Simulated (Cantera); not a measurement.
Feed: 1 mol Si, 0.0042 mol H2O, a varied amount of H2, at 100 Torr.

Equilibrium computed with Cantera from the NASA thermochemical tables; the gas is ideal and each condensed phase is pure. Candidate condensed phases: H2O, Si, SiO2; 18 gas species. Mutual solubility and eutectic melting of coexisting phases are not modelled. The tables hold silica as quartz up to 1696 K and as liquid above; real silica turns to tridymite and cristobalite and melts near 1996 K. Gases not in the tables: Si(OH)4. The numbers say what is thermodynamically allowed, not how fast it happens.

Question: What condenses at these points (T in K, n(H2) in mol): (1325, 11); (1175, 11); (1325, 59); (1275, 11); (1050, 5)?

Answer: 
```json
[
 {"T (K)": "1325", "n(H2) in mol": "11", "condensed phases": "Si + SiO2", "Si condensed (%)": "99.9"},
 {"T (K)": "1175", "n(H2) in mol": "11", "condensed phases": "Si + SiO2", "Si condensed (%)": "100.0"},
 {"T (K)": "1325", "n(H2) in mol": "59", "condensed phases": "Si", "Si condensed (%)": "99.6"},
 {"T (K)": "1275", "n(H2) in mol": "11", "condensed phases": "Si + SiO2", "Si condensed (%)": "100.0"},
 {"T (K)": "1050", "n(H2) in mol": "5", "condensed phases": "Si + SiO2", "Si condensed (%)": "100.0"}
]
```
